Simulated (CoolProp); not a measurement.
The fluid at 293.15 K and 17.6 MPa flows at 5.7 m/s in a round tube of 12.7 mm bore and 15 µm roughness, fully developed (64/Re and Nu = 3.66 if laminar; Colebrook and Gnielinski if turbulent). The same conditions are run with several fluids, on thermodynamics alone (safety and materials aside).

Model: reference Helmholtz-energy equation of state of each fluid (o-xylene: Zhou 2012; CH2F2 (R32): Tillner-Roth 1997; n-dodecane: Lemmon 2004; sulfur hexafluoride: Guder 2009; R410A: Lemmon 2003), in CoolProp. Blends and air are pseudo-pure fits.

```csv
fluid,Reynolds number,Darcy friction factor,pressure drop (Pa/m),heat-transfer coefficient (W/(m² K)),mass flow (kg/h)
o-xylene,68600,0.0236,26900,6570,2320
CH2F2 (R32),505000,0.0210,28200,20700,2730
n-dodecane,30000,0.0264,25700,4300,1980
sulfur hexafluoride,544000,0.0209,43500,13700,4220
R410A,505000,0.0210,31500,17100,3050
```

Transport values come from each fluid's own correlations; those of CH2F2 (R32) are estimates that may be off by 10 % or more.
